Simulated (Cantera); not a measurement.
What does this Cantera script print?

```python
import numpy as np
import cantera as ct

gas_names = """
    C CCL CCLF3 CCL2 CCL2F2 CCL3 CCL3F CCL4 CF CF2 CF3 CF4 CH CHCL CHCLF2 CHCL2F CHCL3 CHF3 CH2 CH2CLF
    CH2CL2 CH2F2 CH3 CH3CL CH3F CH4 C2 C2CL2 C2CL4 C2CL6 C2F2 C2F4 C2H C2HCL C2HF C2H2,acetylene
    C2H2,vinylidene C2H3,vinyl C2H4 C2H5 C2H6 C3 C3H3,propargyl C3H4,allene C3H4,propyne C3H4,cyclo-
    C3H5,allyl C3H6,propylene C3H6,cyclo- C3H7,n-propyl C3H7,i-propyl C3H8 C4 C4H2 C4H4,1,3-cyclo-
    C4H6,butadiene C4H6,2-butyne C4H6,cyclo- C4H8,1-butene C4H8,cis2-buten C4H8,tr2-butene
    C4H8,isobutene C4H8,cyclo- C4H9,n-butyl C4H9,i-butyl C4H9,s-butyl C4H9,t-butyl C4H10,isobutane
    C4H10,n-butane C5 C5H6,1,3cyclo- C5H8,cyclo- C5H10,1-pentene C5H10,cyclo- C5H11,pentyl
    C5H11,t-pentyl C5H12,n-pentane C5H12,i-pentane CH3C(CH3)2CH3 C6H2 C6H5,phenyl C6H6 C6H10,cyclo-
    C6H12,1-hexene C6H12,cyclo- C6H13,n-hexyl C7H7,benzyl C7H8 C7H14,1-heptene C7H15,n-heptyl
    C7H16,n-heptane C8H8,styrene C8H10,ethylbenz C8H16,1-octene C8H17,n-octyl C8H18,isooctane
    C8H18,n-octane C9H19,n-nonyl C10H8,naphthale C10H21,n-decyl C12H9,o-bipheny C12H10,bipheny CL CLF
    CLF3 CL2 F F2 H HCL HF H2 H2F2 H3F3 H4F4 H5F5 H6F6 H7F7
""".split()
cond_names = """
    C(gr) C6H6(L) C7H8(L) C8H18(L),n-octa
""".split()


def load(file, names, dense=False):
    # The tables refer to 1 bar. Condensed volumes are neglected.
    table = {s.name: s for s in ct.Species.list_from_file(file)}
    out = []
    for n in names:
        d = dict(table[n].input_data)
        d["thermo"] = dict(d["thermo"], **{"reference-pressure": 1e5})
        if dense:
            d["equation-of-state"] = {"model": "constant-volume", "density": "1e6 g/cm^3"}
        out.append(ct.Species.from_dict(d))
    return out


gas = ct.Solution(thermo="ideal-gas", species=load("nasa_gas.yaml", gas_names))
cond = {s.name: ct.Solution(thermo="fixed-stoichiometry", species=[s], name=s.name)
        for s in load("nasa_condensed.yaml", cond_names, dense=True)}
atoms = {
    'c-C4F8': {'C': 4, 'F': 8},
    'HCl': {'H': 1, 'CL': 1},
}
top_T = {'C(gr)': 4500}  # K; cautious upper limits of use, not melting points


def equilibrate(T, P, feed):
    n = {}
    for name, mol in feed.items():
        for a, k in atoms[name].items():
            n[a] = n.get(a, 0.0) + k * mol
    gas.TPX = T, P, n
    mass = sum(n.values()) * gas.mean_molecular_weight
    gas.equilibrate("TP")
    valid = [c for c in cond.values() if c.min_temp <= T <= top_T.get(c.name, c.max_temp)]
    mix = ct.Mixture([(gas, mass / gas.mean_molecular_weight)] + [(c, 0.0) for c in valid])
    mix.T, mix.P = T, P
    mix.equilibrate("TP", solver="vcs", rtol=1e-11, max_steps=5000)
    return mix


results = []
feed = {'c-C4F8': 1, 'HCl': 0.24}  # mol
P = 26  # Pa
for T in [2773, 2798, 2823, 2848, 2873, 2898, 2923, 2948]:
    mix = equilibrate(T, P, feed)
    results.append((T, P, feed, dict(zip(mix.species_names, mix.species_moles))))

top = {s: max(r[3][s] / sum(r[3][g] for g in gas_names) for r in results) for s in gas_names}
cols = sorted((s for s in top if top[s] > 0.0001), key=lambda s: -top[s])[:8]
seen = [c for c in cond_names if any(r[3].get(c, 0) > 1e-12 for r in results)]
print("log10 of partial pressures in bar; condensed amounts in mol")
print(f"{'T/K':>10s}" + "".join(f"{s[:9]:>10s}" for s in cols + seen))
for T, P, feed, n in results:
    ng = sum(n[g] for g in gas_names)
    print(f"{T:10.4g}" + "".join(f"{np.log10(max(n[s] / ng * P / 1e5, 1e-99)):10.3f}" for s in cols)
          + "".join(f"{n.get(c, 0):10.4g}" for c in seen))
```

It prints:

```
log10 of partial pressures in bar; condensed amounts in mol
       T/K         F        C3         C        CF        CL        HF        C2         H     C(gr)
      2773    -3.695    -4.646    -5.311    -4.855    -5.174    -5.218    -5.659    -6.183    0.6741
      2798    -3.707    -4.568    -5.210    -4.859    -5.186    -5.244    -5.560    -6.096         0
      2823    -3.707    -4.575    -5.138    -4.880    -5.189    -5.259    -5.518    -6.013         0
      2848    -3.708    -4.584    -5.069    -4.901    -5.191    -5.278    -5.479    -5.935         0
      2873    -3.708    -4.595    -5.001    -4.923    -5.194    -5.300    -5.441    -5.861         0
      2898    -3.709    -4.607    -4.936    -4.945    -5.197    -5.325    -5.405    -5.792         0
      2923    -3.711    -4.622    -4.872    -4.969    -5.200    -5.354    -5.372    -5.728         0
      2948    -3.712    -4.640    -4.810    -4.993    -5.204    -5.386    -5.341    -5.669         0
```

Method: chemical equilibrium by Gibbs-energy minimisation in Cantera with the NASA 1993 tables (ideal gas, pure condensed phases). The feed counts by its element totals alone.
